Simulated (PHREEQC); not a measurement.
Make-up at 25 °C: 4.4 mol/kgw NaOH, 0.025 mol/kgw K2SO4 and 0.63 mol/kgw NaCl. Closed to the air; pH follows from the charge balance.

Model: Pitzer model, pitzer.dat, run in PHREEQC.

**Question.** Give the saturation index SI = log(IAP/K) of Mirabilite (Na2SO4:10H2O), Halite (NaCl), Arcanite (K2SO4), before anything precipitates. Which could form?

**Answer.** Mirabilite -1.84; Halite -1.35; Arcanite -3.99. All of them are undersaturated. (pH 14.80.)

In brines, pH and single-ion activities rest on the MacInnes convention.

A positive SI says that a solid can form, not how fast.
